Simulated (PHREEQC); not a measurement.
0.046 mol of Quartz (SiO2) reacts with 1 kg of water at 40 °C by the database's rate law, with 1.3 m² per mol, salt factor 1. Oxygen is held at 0.21 atm. CO2 from the air is kept out. No other solid was allowed to form.

Base run: PHREEQC, ion-association model, phreeqc.dat. Each further column changes one thing. The table gives dissolved Si (mol/kgw).

```csv
time (s),base,surface area ten times larger,temperature from 40 to 55 °C
7000,4.84e-11,4.84e-10,2.35e-10
11100,7.68e-11,7.68e-10,3.73e-10
17600,1.22e-10,1.22e-9,5.91e-10
27900,1.93e-10,1.93e-9,9.37e-10
70000,4.84e-10,4.84e-9,2.35e-9
111000,7.68e-10,7.68e-9,3.73e-9
176000,1.22e-9,1.22e-8,5.91e-9
279000,1.93e-9,1.93e-8,9.37e-9
442000,3.06e-9,3.06e-8,1.48e-8
700000,4.84e-9,4.84e-8,2.35e-8
1760000,1.22e-8,1.22e-7,5.91e-8
2790000,1.93e-8,1.93e-7,9.36e-8
4420000,3.06e-8,3.05e-7,1.48e-7
7000000,4.84e-8,4.83e-7,2.35e-7
```

Away from 25 °C the constants follow the database's enthalpies or fits; those with neither stay at their 25 °C values.
